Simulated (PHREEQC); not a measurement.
Part of a PHREEQC output (ion-association model, phreeqc.dat) (species under 1e-09 mol/kgw left out):

```
Initial solution 1.

-----------------------------Solution composition------------------------------

	Elements           Molality       Moles

	Cl                1.200e-03   1.200e-03
	Na                5.600e-05   5.600e-05
	S(6)              2.800e-05   2.800e-05
	Zn                6.000e-04   6.000e-04

----------------------------Description of solution----------------------------

                                       pH  =   6.117      Charge balance
                                       pe  =   4.000
    Specific Conductance (µS/cm,  25°C)  = 155
                        Density (g/cm³)  =   0.99712
                               Volume (L)  =   1.00297
                        Activity of water  =   1.000
                 Ionic strength (mol/kgw)  =   1.870e-03
                       Mass of water (kg)  =   1.000e+00
                 Total alkalinity (eq/kg)  =   2.631e-15
                       Temperature (°C)  =  25.00
                  Electrical balance (eq)  =   3.652e-14
 Percent error, 100*(Cat-|An|)/(Cat+|An|)  =   0.00
                               Iterations  =   5
                                  Total H  = 1.110124e+02
                                  Total O  = 5.550633e+01

----------------------------Distribution of species----------------------------

                                               Log       Log       Log    mole V
   Species          Molality    Activity  Molality  Activity     Gamma  cm³/mol

   H+              7.992e-07   7.640e-07    -6.097    -6.117    -0.020      0.00
   OH-             1.390e-08   1.325e-08    -7.857    -7.878    -0.021     -4.10
   H2O             5.551e+01   1.000e+00     1.744    -0.000     0.000     18.07
Cl            1.200e-03
   Cl-             1.198e-03   1.142e-03    -2.921    -2.942    -0.021     18.09
   ZnCl+           1.588e-06   1.513e-06    -5.799    -5.820    -0.021    -13.90
   ZnOHCl          2.436e-08   2.437e-08    -7.613    -7.613     0.000     (0)
   ZnCl2           1.809e-09   1.810e-09    -8.743    -8.742     0.000    102.03
Na            5.600e-05
   Na+             5.599e-05   5.339e-05    -4.252    -4.273    -0.021     -1.46
   NaSO4-          5.928e-09   5.655e-09    -8.227    -8.248    -0.020     13.83
S(6)          2.800e-05
   SO4-2           2.555e-05   2.113e-05    -4.593    -4.675    -0.082     14.56
   ZnSO4           2.438e-06   2.439e-06    -5.613    -5.613     0.000     21.71
   NaSO4-          5.928e-09   5.655e-09    -8.227    -8.248    -0.020     13.83
   HSO4-           1.647e-09   1.570e-09    -8.783    -8.804    -0.021     40.29
Zn            6.000e-04
   Zn+2            5.952e-04   4.924e-04    -3.225    -3.308    -0.082    -25.32
   ZnSO4           2.438e-06   2.439e-06    -5.613    -5.613     0.000     21.71
   ZnCl+           1.588e-06   1.513e-06    -5.799    -5.820    -0.021    -13.90
   ZnOH+           7.414e-07   7.066e-07    -6.130    -6.151    -0.021     (0)
   ZnOHCl          2.436e-08   2.437e-08    -7.613    -7.613     0.000     (0)
   Zn(OH)2         1.061e-08   1.062e-08    -7.974    -7.974     0.000     (0)
   ZnCl2           1.809e-09   1.810e-09    -8.743    -8.742     0.000    102.03

------------------------------Saturation indices-------------------------------

  Phase               SI** log IAP   log K(298 K,   1 atm)

  H2(g)           -20.28    -23.38   -3.10  H2
  H2O(g)           -1.50     -0.00    1.50  H2O
  Halite           -8.78     -7.21    1.57  NaCl
  O2(g)           -42.72    -45.61   -2.89  O2
  Zn(OH)2(e)       -2.57      8.93   11.50  Zn(OH)2

**For a gas, SI = log10(fugacity). Fugacity = pressure * phi / 1 atm.
  For ideal gases, phi = 1.
```

**Question.** What share of the S does its main species hold, and what mean charge does dissolved S carry?

**Answer.** SO4-2 holds 91 % of the S; over all its species the charge per S is -1.83.

No solid was allowed to form. Species that the database lacks are ignored. Rows of some solids may be left out of the saturation table. The pe isn't typed and stays at its default of 4, so the indices of metals, sulfur and redox gases mean little.
